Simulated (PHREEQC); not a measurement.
Synthetic water in mg/kgw, 30 °C, pH 6.97:

```tsv
constituent	mg/kgw
Na	1950
K	32.4
Ca	273
Mg	820
Cl	4270
S(6) as SO4	2020
Alkalinity as HCO3	3.87
B	1.21
Ba	2.75
Si as SiO2	3.9
Sr	79.5
```

Valence states are taken as typed.

Computed with PHREEQC (Pitzer model, pitzer.dat).

Precipitation was switched off in this run.

Question: Order these C species by the share of C that they hold, largest first: HCO3-, MgCO3, CO2, CO3-2.

Answer: HCO3- (86 %), CO2 (13 %), MgCO3 (0.25 %), CO3-2 (0.16 %)

The pH is 6.97 and the ionic strength 0.228 mol/kgw. Saturation is exceeded, for instance for Barite, Celestite; the values hold only as long as no solid forms.
